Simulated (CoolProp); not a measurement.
A single-stage vapour-compression cycle with 1-butene: evaporating at 231.15 K (dew point), condensing at 295.15 K (bubble point), superheat 10 K, subcooling 5 K, compressor efficiency 0.75, no pressure losses. Each further row changes one setting.

The numbers come from the reference Helmholtz-energy equation of state, Lemmon 2005 in CoolProp. It is a short technical equation, of lower accuracy than the large ones.

```
case                              cooling COP  pressure ratio  discharge temperature (K)  refrigerating effect (kJ/kg)  volumetric capacity (kJ/m³)
--------------------------------  -----------  --------------  -------------------------  ----------------------------  ---------------------------
as stated                                2.21            13.8                      340.1                           310                          172
evaporating temperature 236.15 K         2.50            10.6                      335.6                           317                          225
condensing temperature 290.15 K          2.45            11.8                      333.9                           322                          178
subcooling 10 K                          2.29            13.8                      340.1                           322                          178
superheat 20 K                           2.21            13.8                      350.9                           324                          172
compressor efficiency 0.65               1.91            13.8                      352.3                           310                          172
```
